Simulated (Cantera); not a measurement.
Input (Python, Cantera) and output of one run.

```python
import numpy as np
import cantera as ct

gas_names = """
    O2 N2
""".split()
cond_names = """
    Zr(a) ZrN(s) ZrO2(a)
""".split()


# ... load() reads the species with a 1 bar reference pressure and builds the phases ...
species = {s.name: s for s in load("nasa_gas.yaml", gas_names) + load("nasa_condensed.yaml", cond_names)}
T = 700
g = {n: (s.thermo.h(T) - T * s.thermo.s(T)) / (ct.gas_constant * T * np.log(10)) for n, s in species.items()}
valid = cond_names  # the entries whose range holds T


def stable(la, lb):
    # potentials (over RT ln 10) of the two non-metals from log10 p(O2) and log10 p(N2) in bar
    mu = {}
    mu["O"] = (g["O2"] + la) / 2
    mu["N"] = (g["N2"] + lb) / 2
    cost = {}
    for n in valid:
        c = species[n].composition
        cost[n] = (g[n] - sum(c.get(e, 0) * m for e, m in mu.items())) / c["Zr"]
    return min(cost, key=cost.get)


results = []
for lb in [0, -2.2, -4.4, -6.6, -8.9, -11.1, -13.3, -15.5, -17.7, -19.9, -22.1, -24.4, -26.6, -28.8, -31]:
    row = [stable(la, lb) for la in [-60, -55.7, -51.4, -47.1, -42.9, -38.6, -34.3, -30, -25.7, -21.4, -17.1, -12.9, -8.6, -4.3, 0]]
    results.append(row)
    print(f"{lb:6.1f}  " + " ".join(f"{valid.index(n):x}" for n in row))
print("key: " + ", ".join(f"{i:x} {n}" for i, n in enumerate(valid)))
```

Output:

```
   0.0  1 1 1 2 2 2 2 2 2 2 2 2 2 2 2
  -2.2  1 1 1 2 2 2 2 2 2 2 2 2 2 2 2
  -4.4  1 1 2 2 2 2 2 2 2 2 2 2 2 2 2
  -6.6  1 1 2 2 2 2 2 2 2 2 2 2 2 2 2
  -8.9  1 1 2 2 2 2 2 2 2 2 2 2 2 2 2
 -11.1  1 1 2 2 2 2 2 2 2 2 2 2 2 2 2
 -13.3  1 2 2 2 2 2 2 2 2 2 2 2 2 2 2
 -15.5  1 2 2 2 2 2 2 2 2 2 2 2 2 2 2
 -17.7  1 2 2 2 2 2 2 2 2 2 2 2 2 2 2
 -19.9  1 2 2 2 2 2 2 2 2 2 2 2 2 2 2
 -22.1  2 2 2 2 2 2 2 2 2 2 2 2 2 2 2
 -24.4  2 2 2 2 2 2 2 2 2 2 2 2 2 2 2
 -26.6  2 2 2 2 2 2 2 2 2 2 2 2 2 2 2
 -28.8  2 2 2 2 2 2 2 2 2 2 2 2 2 2 2
 -31.0  2 2 2 2 2 2 2 2 2 2 2 2 2 2 2
key: 0 Zr(a), 1 ZrN(s), 2 ZrO2(a)
```

Standard-state values (1 bar) from the NASA 1993 polynomials, evaluated with Cantera. ZrN: taken at fixed stoichiometry.
